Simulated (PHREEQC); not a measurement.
PHREEQC input (ion-association model, phreeqc.dat):

```
SOLUTION 1
  temp 25
  units mol/kgw
  pH 7 charge
  P 0.2
  F 0.18
END
```

Output (species under 1e-10 mol/kgw left out):

```
Initial solution 1.

-----------------------------Solution composition------------------------------

	Elements           Molality       Moles

	F                 1.800e-01   1.800e-01
	P                 2.000e-01   2.000e-01

----------------------------Description of solution----------------------------

                                       pH  =   1.434      Charge balance
                                       pe  =   4.000
    Specific Conductance (µS/cm,  25°C)  = 14322
                        Density (g/cm³)  =   1.00895
                               Volume (L)  =   1.01413
                        Activity of water  =   0.993
                 Ionic strength (mol/kgw)  =   4.276e-02
                       Mass of water (kg)  =   1.000e+00
                 Total alkalinity (eq/kg)  =  -3.800e-01
                       Temperature (°C)  =  25.00
                  Electrical balance (eq)  =  -1.135e-14
 Percent error, 100*(Cat-|An|)/(Cat+|An|)  =  -0.00
                               Iterations  =  10
                                  Total H  = 1.117924e+02
                                  Total O  = 5.630622e+01

----------------------------Distribution of species----------------------------

                                               Log       Log       Log    mole V
   Species          Molality    Activity  Molality  Activity     Gamma  cm³/mol

   H+              4.276e-02   3.678e-02    -1.369    -1.434    -0.065      0.00
   H2O             5.551e+01   9.929e-01     1.744    -0.003     0.000     18.07
F             1.800e-01
   HF              1.712e-01   1.729e-01    -0.767    -0.762     0.004     12.50
   F-              3.814e-03   3.134e-03    -2.419    -2.504    -0.085     -1.15
   HF2-            2.504e-03   2.079e-03    -2.601    -2.682    -0.081     22.23
P             2.000e-01
   H3PO4           1.636e-01   1.652e-01    -0.786    -0.782     0.004     47.41
   H2PO4-          3.644e-02   3.051e-02    -1.438    -1.516    -0.077     33.42
   HPO4-2          1.064e-07   5.150e-08    -6.973    -7.288    -0.315      7.37

------------------------------Saturation indices-------------------------------

  Phase               SI** log IAP   log K(298 K,   1 atm)

  H2(g)           -10.92    -14.02   -3.10  H2
  H2O(g)           -1.51     -0.00    1.50  H2O
  O2(g)           -61.46    -64.35   -2.89  O2

**For a gas, SI = log10(fugacity). Fugacity = pressure * phi / 1 atm.
  For ideal gases, phi = 1.
```

This is a speciation only: nothing precipitates in the calculation. Rows of some solids may be left out of the saturation table. The pe isn't typed and stays at its default of 4, so the indices of metals, sulfur and redox gases mean little. The printed conductance leaves out ions that have no diffusion coefficient in the database.
